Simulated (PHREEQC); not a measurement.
A solution holds 0.26 mol/kgw MgSO4, 0.028 mol/kgw H3BO3 and 0.32 mol/kgw MgCl2, at 25 °C. Closed to the air; pH follows from the charge balance.

Computed with PHREEQC (Pitzer model, pitzer.dat).

Task: Give the saturation index SI = log(IAP/K) of Kieserite (MgSO4:H2O), Hexahydrite (MgSO4:6H2O), Epsomite (MgSO4:7H2O), Boric_acid,s (B(OH)3), before anything precipitates. Which could form?

Result: Kieserite -2.67; Hexahydrite -1.42; Epsomite -1.15; Boric_acid,s -1.47. All of them are undersaturated. (pH 5.09.)

In brines, pH and single-ion activities rest on the MacInnes convention.

A positive SI says that a solid can form, not how fast.
